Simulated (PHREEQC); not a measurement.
Dissolve 0.074 mol Al2(SO4)3, 0.29 mol CuCl2, 0.00044 mol NaHCO3 and 0.15 mol Na2SO4 per kg of water at 20 °C. Closed to the air; pH follows from the charge balance.

All values are PHREEQC results (ion-association model, wateq4f.dat), not measurements.

Question: Give the saturation index SI = log(IAP/K) of Tenorite (CuO), Basaluminite (Al4(OH)10SO4), Cu(OH)2 (Cu(OH)2), Antlerite (Cu3(OH)4SO4), Boehmite (AlOOH), Halite (NaCl), Chalcanthite (CuSO4:5H2O), before anything precipitates. Which could form?

Answer: Tenorite -1.08; Basaluminite +4.76; Cu(OH)2 -2.11; Antlerite +1.86; Boehmite +0.44; Halite -2.76; Chalcanthite -0.68. Supersaturated: Basaluminite, Antlerite, Boehmite. (pH 4.10.)

The ionic strength is past about 0.7 mol/kgw, beyond the range of this activity model, so the values are rough.
